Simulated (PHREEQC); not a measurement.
1 kg of water holding 0.2 mol/kgw NaCl, 0.027 mol/kgw H3BO3, 0.35 mol/kgw KCl and 0.097 mol/kgw MgCl2 is evaporated at 25 °C; the solids stay in contact with the brine. CO2 from the air is kept out. Only these solids could form: Bischofite, Brucite, Carnallite, Halite, Sylvite, Borax, Boric_acid,s, KB5O8:4H2O, K2B4O7:4H2O, NaBO2:4H2O, NaB5O8:5H2O, Teepleite, MgCl2_4H2O.

Equilibrium calculation in PHREEQC: Pitzer model, pitzer.dat.

```tsv
water left (kg)	ionic strength	water activity	Sylvite (mol)	Halite (mol)	Carnallite (mol)	Boric_acid,s (mol)	Mg in solution (mol/kgw)
1	0.841	0.977	0	0	0	0	0.0970
0.8219	1.02	0.972	0	0	0	0	0.118
0.6755	1.24	0.966	0	0	0	0	0.144
0.5552	1.51	0.958	0	0	0	0	0.175
0.4563	1.84	0.948	0	0	0	0	0.213
0.375	2.24	0.937	0	0	0	0	0.259
0.3082	?	0.921	0	0	0	0	0.315
0.2533	3.32	0.902	0	0	0	0	0.383
0.2082	4.04	0.878	0	0	0	0	0.466
0.1711	?	0.848	0	0	0	0	0.567
0.1407	5.98	0.809	0	0	0	0	0.690
0.1156	?	0.772	0.0392	0	0	0	0.839
0.09502	7.48	0.748	0.130	0	0	0	1.02
0.07809	8.20	0.715	0.201	0	0	0	1.24
0.06418	8.95	0.681	0.248	0.0181	0	0	1.51
0.05276	?	0.667	0.273	0.0730	0	0	1.84
0.04335	9.91	0.649	0.295	?	0	0.00621	2.24
0.03564	10.6	0.624	0.313	0.149	0	0.0131	2.72
0.0293	11.7	0.583	0.327	0.173	0	0.0180	3.31
0.02407	13.1	0.517	0.337	?	0	0.0215	4.03
0.01676	13.3	0.508	0.313	0.192	0.0280	0.0233	4.12
0.01043	13.3	0.508	0.291	0.195	0.0540	0.0247	4.12
0.005203	13.3	0.508	0.272	0.198	0.0756	0.0259	4.12
```

### Question
Complete the blanks.

### Answer

- 0.3082, ionic strength: 2.73
- 0.1711, ionic strength: 4.91
- 0.1156, ionic strength: 6.94
- 0.05276, ionic strength: 9.37
- 0.04335, Halite (mol): 0.116
- 0.02407, Halite (mol): 0.188

Species that the database lacks are ignored.
